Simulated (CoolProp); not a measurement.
CF3OCH3 (HFE-143m) at 298.15 K and 0.0873 MPa is throttled through a valve to 0.0607 MPa with no heat exchange. Each further row changes one setting.

The numbers come from the reference Helmholtz-energy equation of state, Akasaka 2012 in CoolProp.

```tsv
case	temperature change (K)	final density (kg/m³)
as stated	-0.6	2.49
outlet pressure 0.0182 MPa	-1.7	0.742
outlet pressure 0.0789 MPa	-0.2	3.25
```
